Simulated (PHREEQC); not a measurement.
PHREEQC input (ion-association model, phreeqc.dat):

```
SOLUTION 1
  temp 25
  units mol/kgw
  pH 7 charge
  F 0.29
  S(6) 0.098
  Na 0.279
  Cl 0.083
END
```

Output (species under 1e-12 mol/kgw left out):

```
Initial solution 1.

-----------------------------Solution composition------------------------------

	Elements           Molality       Moles

	Cl                8.300e-02   8.300e-02
	F                 2.900e-01   2.900e-01
	Na                2.790e-01   2.790e-01
	S(6)              9.800e-02   9.800e-02

----------------------------Description of solution----------------------------

                                       pH  =   1.901      Charge balance
                                       pe  =   4.000
    Specific Conductance (µS/cm,  25°C)  = 25780
                        Density (g/cm³)  =   1.01460
                               Volume (L)  =   1.00983
                        Activity of water  =   0.988
                 Ionic strength (mol/kgw)  =   3.326e-01
                       Mass of water (kg)  =   1.000e+00
                 Total alkalinity (eq/kg)  =  -2.900e-01
                       Temperature (°C)  =  25.00
                  Electrical balance (eq)  =  -5.156e-13
 Percent error, 100*(Cat-|An|)/(Cat+|An|)  =  -0.00
                               Iterations  =   8
                                  Total H  = 1.113024e+02
                                  Total O  = 5.589822e+01

----------------------------Distribution of species----------------------------

                                               Log       Log       Log    mole V
   Species          Molality    Activity  Molality  Activity     Gamma  cm³/mol

   H+              1.614e-02   1.257e-02    -1.792    -1.901    -0.109      0.00
   OH-             1.195e-12   7.955e-13   -11.923   -12.099    -0.177     -3.23
   H2O             5.551e+01   9.876e-01     1.744    -0.005     0.000     18.07
Cl            8.300e-02
   Cl-             8.300e-02   5.629e-02    -1.081    -1.250    -0.169     18.57
F             2.900e-01
   HF              2.333e-01   2.518e-01    -0.632    -0.599     0.033     12.50
   F-              2.008e-02   1.336e-02    -1.697    -1.874    -0.177     -0.80
   HF2-            1.765e-02   1.291e-02    -1.753    -1.889    -0.136     22.58
   NaF             1.343e-03   1.450e-03    -2.872    -2.839     0.033      7.26
Na            2.790e-01
   Na+             2.595e-01   1.886e-01    -0.586    -0.724    -0.139     -0.78
   NaSO4-          1.814e-02   1.298e-02    -1.741    -1.887    -0.145     18.80
   NaF             1.343e-03   1.450e-03    -2.872    -2.839     0.033      7.26
S(6)          9.800e-02
   SO4-2           5.693e-02   1.373e-02    -1.245    -1.862    -0.618     16.57
   HSO4-           2.293e-02   1.678e-02    -1.640    -1.775    -0.136     40.76
   NaSO4-          1.814e-02   1.298e-02    -1.741    -1.887    -0.145     18.80

------------------------------Saturation indices-------------------------------

  Phase               SI** log IAP   log K(298 K,   1 atm)

  H2(g)           -11.85    -14.95   -3.10  H2
  H2O(g)           -1.51     -0.01    1.50  H2O
  Halite           -3.54     -1.97    1.57  NaCl
  O2(g)           -59.60    -62.49   -2.89  O2

**For a gas, SI = log10(fugacity). Fugacity = pressure * phi / 1 atm.
  For ideal gases, phi = 1.
```

No solid was allowed to form. Species that the database lacks are ignored. Rows of some solids may be left out of the saturation table. The pe isn't typed and stays at its default of 4, so the indices of metals, sulfur and redox gases mean little. The printed conductance leaves out ions that have no diffusion coefficient in the database.
